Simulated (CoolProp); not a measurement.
A simple Rankine cycle with CF3OCH3 (HFE-143m): condensing at 297.15 K, boiler at 1.94 MPa, turbine inlet 361.8 K, turbine efficiency 0.75, pump efficiency 0.6, no recuperator. Each further row changes one setting.

Values from CoolProp's reference Helmholtz-energy equation of state, Akasaka 2012.

| case | thermal efficiency (%) | net work (kJ/kg) | heat in (kJ/kg) | turbine exit temperature (K) | volume ratio over the turbine |
|---|---|---|---|---|---|
| as stated | (withheld) | 19.0 | 222 | 319.9 | 3.80 |
| turbine inlet 381.8 K | (withheld) | 21.6 | 249 | 342.5 | (withheld) |
| condensing temperature 289.15 K | 9.9 | 23.0 | 234 | (withheld) | 4.84 |
| boiler pressure 1.36 MPa | 6.5 | 15.3 | 234 | 334.7 | (withheld) |
| turbine efficiency 0.65 | 7.3 | 16.2 | 222 | 322.5 | (withheld) |

Task: What belongs in the gaps?

Result: 
- as stated, thermal efficiency (%): 8.6
- turbine inlet 381.8 K, thermal efficiency (%): 8.7
- turbine inlet 381.8 K, volume ratio over the turbine: 3.65
- condensing temperature 289.15 K, turbine exit temperature (K): 313.4
- boiler pressure 1.36 MPa, volume ratio over the turbine: 2.50
- turbine efficiency 0.65, volume ratio over the turbine: 3.85
